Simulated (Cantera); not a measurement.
Charge: 1 mol Si, 2.7 mol HBr, at 0.0100 bar.

Cantera equilibrium calculation (NASA polynomials, part measured and part estimated; ideal gas, pure solids and liquids). Candidate condensed phases: Br2, Si; 19 gas species. Rates play no part.

Q: Which condensed phases are stable at each of these points (T (°C)): 300, 400, 500, 600, 700, 800, 900, 1000, 1100, 1200, 1300, 1400, 1500?

A: 
| T (°C) | condensed phases | Si condensed (%) |
|---|---|---|
| 300 | Si(s) | 32.2 |
| 400 | Si(s) | 32.2 |
| 500 | Si(s) | 32.4 |
| 600 | Si(s) | 33.1 |
| 700 | Si(s) | 34.3 |
| 800 | Si(s) | 34.6 |
| 900 | Si(s) | 29.6 |
| 1000 | Si(s) | 16.6 |
| 1100 | Si(s) | 5.0 |
| 1200 | Si(s) | 0.4 |
| 1300 | gas only | 0.0 |
| 1400 | gas only | 0.0 |
| 1500 | Si(l) | 2.1 |

From 300 °C to 1200 °C the condensed part is Si(s). From 1300 °C to 1400 °C nothing is condensed. At 1500 °C the condensed part is Si(l).
